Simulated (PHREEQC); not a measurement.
0.93 g of hydrous ferric oxide (600 m²/g; 0.2 weak and 0.005 strong sites per Fe, Dzombak-Morel constants, diffuse double layer) in 1 kg of water with 0.005 mol/kgw of an inert sodium salt and 0.00011 mol/kgw ZnSO4, 0.00031 mol/kgw H3BO3 and 3.1e-06 mol/kgw NaAsO2, at 25 °C; the pH is set by adding NaOH or the inert anion's acid. The system is closed to oxygen. The system is closed to CO2. No solid was allowed to form.

The series has 17 steps of pH, from 4 to 10.

Equilibrium calculation in PHREEQC: ion-association model, wateq4f.dat.

Near which pH is half of the S sorbed, and on which side is more sorbed?

Near pH 7.0, with more sorbed at lower pH.

Near which pH is half of the Zn sorbed, and on which side is more sorbed?

Near pH 6.0, with more sorbed at higher pH.
